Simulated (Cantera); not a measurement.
# Dilute partial oxidation

An isothermal, constant-pressure homogeneous reactor starts with C₂H₄ : O₂ : N₂ = 0.03 : 0.0053 : 1 (molar parts), at 1525 K and 84000 Pa.

Cantera simulation using GRI-Mech 3.0 (53 species, 325 reactions); the numbers are that mechanism's predictions, not measurements. GRI-Mech 3.0 was tuned for natural gas; its chemistry of ethylene as a main component is partial and can be far from experiment. GRI-Mech 3.0 stops at C3 and has no aromatics, soot or wall deposition, so with more carbon than oxygen in the feed, carbon stays in small species such as C2H2 where larger ones or solid carbon would form.

| t (s) | x C₂H₄ | x O₂ | x C₂H | x HCN | x HCO | x H₂O₂ |
|---|---|---|---|---|---|---|
| 3.00e-6 | 0.0290 | 0.00512 | <1e-12 | <1e-12 | 5.25e-11 | <1e-12 |
| 1.05e-5 | 0.0290 | 0.00512 | <1e-12 | <1e-12 | 2.52e-10 | <1e-12 |
| 3.67e-5 | 0.0290 | 0.00512 | 1.24e-12 | <1e-12 | 2.16e-9 | <1e-12 |
| 0.000128 | 0.0287 | 0.00508 | 2.60e-9 | 3.65e-11 | 4.01e-7 | 3.33e-9 |
| 0.000448 | 0.0128 | 0.00171 | 2.27e-7 | 2.47e-6 | 6.12e-7 | 9.28e-9 |
| 0.00157 | 0.00376 | 0.000597 | 1.03e-7 | 3.30e-6 | 2.92e-8 | 1.35e-9 |
| 0.00548 | 0.000600 | 0.000227 | 4.72e-8 | 3.43e-6 | 1.85e-9 | 2.85e-10 |
| 0.0191 | 0.000146 | 6.97e-5 | 1.99e-8 | 3.46e-6 | 2.41e-10 | 6.36e-11 |
| 0.0669 | 0.000119 | 1.19e-5 | 9.93e-9 | 3.47e-6 | 5.75e-11 | 8.33e-12 |
| 0.234 | 0.000117 | 2.02e-7 | 8.16e-9 | 3.48e-6 | 3.78e-11 | <1e-12 |
| 0.818 | 0.000118 | <1e-12 | 8.13e-9 | 3.50e-6 | 3.83e-11 | <1e-12 |
| 2.86 | 0.000121 | <1e-12 | 8.08e-9 | 3.52e-6 | 4.09e-11 | <1e-12 |
| 10.0 | 0.000127 | <1e-12 | 7.80e-9 | 3.55e-6 | 4.69e-11 | <1e-12 |
x: mole fraction; the columns are a selection and need not sum to one.

Equilibrium at this temperature and pressure: C₂H₄ 3.20e-5, O₂ <1e-12, C₂H 1.67e-9, HCN 0.0352, HCO 5.70e-11, H₂O₂ <1e-12 (gas phase only).
